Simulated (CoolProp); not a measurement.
A single-stage vapour-compression cycle with the fluid: evaporating at 270.15 K (dew point), condensing at 309.15 K (bubble point), superheat 2 K, subcooling 0 K, compressor efficiency 0.6, no pressure losses. The same conditions are run with several fluids, on thermodynamics alone (safety and materials aside).

Computed with CoolProp (reference Helmholtz-energy equation of state of each fluid (R123: Younglove 1994; R507A: Lemmon 2003; fluoroethane (R161): Wu 2012; R11: Jacobsen 1992; R245fa: Akasaka 2015; CF3OCH3 (HFE-143m): Akasaka 2012)). Blends and air are pseudo-pure fits.

Problem. Rank R123, R507A, fluoroethane (R161), R11, R245fa, CF3OCH3 (HFE-143m) by cooling COP, highest first.

Solution. R11 (3.70), R123 (3.62), R245fa (3.53), fluoroethane (R161) (3.45), CF3OCH3 (HFE-143m) (3.38), R507A (3.06)

```csv
fluid,pressure ratio,discharge temperature (K),refrigerating effect (kJ/kg),volumetric capacity (kJ/m³)
R123,4.75,333.5,144,282
R507A,2.99,326.9,109,3160
fluoroethane (R161),3.12,348.7,298,2750
R11,4.35,347.2,158,344
R245fa,4.73,327.0,157,443
CF3OCH3 (HFE-143m),3.40,327.4,146,1620
```
